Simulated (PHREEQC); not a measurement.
CaCl2 is added in steps, without added water, to 1 kg of water holding 1.1 mmol/kgw HBr, 1.1 mmol/kgw CuSO4 and 0.13 mmol/kgw CuCl2, at 50 °C. Oxygen is held at 0.21 atm. The system is closed to CO2. The run lets Gypsum, Portlandite, Tenorite, Brochantite, Antlerite, Atacamite, Chalcanthite precipitate or redissolve, and no other solid.

Base run: PHREEQC, ion-association model, wateq4f.dat. Each further column changes one thing. The table gives CaSO4 (mol/kgw).

```tsv
CaCl2 added (mol)	base	0.00039 mol/kgw NaCl added	CuSO4 replaced by Na2SO4 at the same molality	temperature from 50 to 15 °C	no solid may form
0	0	0	0	0	0
0.00025	2.44e-5	2.40e-5	[?]	[?]	2.44e-5
0.000375	3.57e-5	3.52e-5	4.00e-5	2.97e-5	3.57e-5
0.000625	5.70e-5	5.62e-5	6.34e-5	4.76e-5	5.70e-5
0.00075	6.70e-5	6.60e-5	7.44e-5	5.60e-5	6.70e-5
0.001	8.57e-5	8.46e-5	[?]	7.19e-5	8.57e-5
0.001125	9.46e-5	9.34e-5	0.000104	7.94e-5	9.46e-5
0.001375	0.000111	0.000110	[?]	9.37e-5	0.000111
0.0015	0.000119	0.000118	[?]	0.000101	0.000119
0.00175	0.000134	0.000133	[?]	0.000114	0.000134
0.001875	0.000142	0.000140	0.000154	0.000120	0.000142
0.002125	0.000155	0.000154	0.000169	0.000132	0.000155
0.00225	0.000162	0.000160	0.000176	0.000137	0.000162
0.0025	0.000174	0.000172	0.000189	0.000148	0.000174
```

Problem. Some entries are withheld; supply them.

Solution. 
- 0.00025, CuSO4 replaced by Na2SO4 at the same molality: 2.73e-5
- 0.00025, temperature from 50 to 15 °C: 2.02e-5
- 0.001, CuSO4 replaced by Na2SO4 at the same molality: 9.48e-5
- 0.001375, CuSO4 replaced by Na2SO4 at the same molality: 0.000122
- 0.0015, CuSO4 replaced by Na2SO4 at the same molality: 0.000131
- 0.00175, CuSO4 replaced by Na2SO4 at the same molality: 0.000147

At this temperature some constants are extrapolated from 25 °C, and those without enthalpy data are left unchanged.  Solids allowed in the column '0.00039 mol/kgw NaCl added': Gypsum, Portlandite, Tenorite, Brochantite, Antlerite, Atacamite, Halite, Mirabilite, Chalcanthite. Solids allowed in the column 'CuSO4 replaced by Na2SO4 at the same molality': Gypsum, Portlandite, Tenorite, Brochantite, Antlerite, Atacamite, Halite, Mirabilite, Chalcanthite.
